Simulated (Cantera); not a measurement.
Cantera with NASA thermochemical tables; ideal gases at 1 bar, condensed phases pure. Values are per mole of reaction as written; species without (g) are pure solids or liquids, kept so even where they would boil at 1 bar.

H2O(g) + Li2O ⇌ 2 Li(g) + H2O2(g)

| T (K) | ΔH° (kJ) | ΔS° (J/K) | ΔG° (kJ) | log10 K |
|---|---|---|---|---|
| 300 | 1022.8 | 285.3 | 937.2 | -163.18 |
| 500 | 1020.9 | 280.7 | 880.6 | -91.99 |
| 550 | [?] | [?] | [?] | [?] |
| 600 | [?] | [?] | [?] | [?] |
| 650 | [?] | [?] | [?] | [?] |
| 700 | [?] | [?] | [?] | [?] |

What belongs in the gaps?


- 550, ΔH° (kJ): 1020.2
- 550, ΔS° (J/K): 279.3
- 550, ΔG° (kJ): 866.6
- 550, log10 K: -82.30
- 600, ΔH° (kJ): 1019.5
- 600, ΔS° (J/K): 278.0
- 600, ΔG° (kJ): 852.6
- 600, log10 K: -74.23
- 650, ΔH° (kJ): 1018.7
- 650, ΔS° (J/K): 276.8
- 650, ΔG° (kJ): 838.8
- 650, log10 K: -67.40
- 700, ΔH° (kJ): 1017.9
- 700, ΔS° (J/K): 275.6
- 700, ΔG° (kJ): 825.0
- 700, log10 K: -61.56
